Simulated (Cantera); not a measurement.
**Adiabatic ignition**

An adiabatic, constant-pressure homogeneous reactor starts with 9.48 % C2H4, 19.0 % O2, 71.3 % N2, 0.303 % H2, at 1773 K and 0.720 atm.

Computed with Cantera and GRI-Mech 3.0 (53 species, 325 reactions). GRI-Mech 3.0 was tuned for natural gas; its chemistry of ethylene as a main component is partial and can be far from experiment.

| t (s) | T (K) | x C2H4 | x O2 | x H | x C2H | x CO2 | x CH4 | x C2H2 |
|---|---|---|---|---|---|---|---|---|
| 2.00e-6 | 1773 | 0.0947 | 0.190 | 7.53e-7 | 2.12e-11 | 8.75e-10 | 1.61e-8 | 7.37e-5 |
| 5.97e-6 | 1772 | 0.0943 | 0.189 | 2.11e-5 | 2.20e-9 | 1.48e-7 | 1.50e-6 | 0.000244 |
| 1.78e-5 | 2553 | 0.00103 | 0.0594 | 0.0135 | 0.000299 | 0.00825 | 0.000998 | 0.0131 |
| 5.32e-5 | 2926 | <1e-12 | 0.00611 | 0.0344 | <1e-12 | 0.0335 | <1e-12 | <1e-12 |
| 0.000159 | 2928 | <1e-12 | 0.00592 | 0.0340 | <1e-12 | 0.0334 | <1e-12 | <1e-12 |
| 0.000474 | 2927 | <1e-12 | 0.00554 | 0.0335 | <1e-12 | 0.0331 | <1e-12 | <1e-12 |
| 0.00141 | 2923 | <1e-12 | 0.00519 | 0.0332 | <1e-12 | 0.0327 | <1e-12 | <1e-12 |
| 0.00422 | 2923 | <1e-12 | 0.00514 | 0.0331 | <1e-12 | 0.0327 | <1e-12 | <1e-12 |
| 0.0126 | 2923 | <1e-12 | 0.00514 | 0.0331 | <1e-12 | 0.0327 | <1e-12 | <1e-12 |
| 0.0376 | 2923 | <1e-12 | 0.00514 | 0.0331 | <1e-12 | 0.0327 | <1e-12 | <1e-12 |
| 0.112 | 2923 | <1e-12 | 0.00514 | 0.0331 | <1e-12 | 0.0327 | <1e-12 | <1e-12 |
| 0.335 | 2923 | <1e-12 | 0.00514 | 0.0331 | <1e-12 | 0.0327 | <1e-12 | <1e-12 |
| 1.00 | 2923 | <1e-12 | 0.00514 | 0.0331 | <1e-12 | 0.0327 | <1e-12 | <1e-12 |
x: mole fraction; the columns are a selection and need not sum to one.

* **time of steepest temperature rise**: 17.7 µs
* **temperature at 1.00 s**: 2923 K
* **equilibrium temperature**: 2923 K
* **x(C2H4) at 1.00 s**: <1e-12 (gas-phase equilibrium <1e-12)
* **x(O2) at 1.00 s**: 0.00514 (gas-phase equilibrium 0.00514)
* **x(H) at 1.00 s**: 0.0331 (gas-phase equilibrium 0.0331)
